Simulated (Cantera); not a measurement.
An adiabatic, constant-pressure homogeneous reactor starts with C2H4 : O2 : N2 = 1 : 3.03 : 11.4 (molar parts), at 1475 K and 1.01 bar. Integrator tolerance rtol = 1e-08.

Detailed kinetics in Cantera: GRI-Mech 3.0 (53 species, 325 reactions). GRI-Mech 3.0 was tuned for natural gas; its chemistry of ethylene as a main component is partial and can be far from experiment.

Task: What does this change do: O2 3.03 to 2.1 parts?

Result: 
```csv
quantity,before,after
time of steepest temperature rise,38.6 µs,44.5 µs
temperature at 0.600 s,2801 K,2698 K
equilibrium temperature,2801 K,2698 K
x(C2H4) at 0.600 s,<1e-12 (gas-phase equilibrium <1e-12),<1e-12 (gas-phase equilibrium <1e-12)
x(O2) at 0.600 s,0.0255 (gas-phase equilibrium 0.0255),0.00166 (gas-phase equilibrium 0.00166)
x(NO2) at 0.600 s,2.85e-6 (gas-phase equilibrium 2.85e-6),1.79e-7 (gas-phase equilibrium 1.79e-7)
x(HCN) at 0.600 s,1.64e-9 (gas-phase equilibrium 1.64e-9),1.01e-8 (gas-phase equilibrium 1.01e-8)
x(CH2O) at 0.600 s,3.20e-10 (gas-phase equilibrium 3.20e-10),1.15e-9 (gas-phase equilibrium 1.15e-9)
x(CO2) at 0.600 s,0.0628 (gas-phase equilibrium 0.0628),0.0380 (gas-phase equilibrium 0.0380)
x(CH2CO) at 0.600 s,<1e-12 (gas-phase equilibrium <1e-12),<1e-12 (gas-phase equilibrium <1e-12)
```
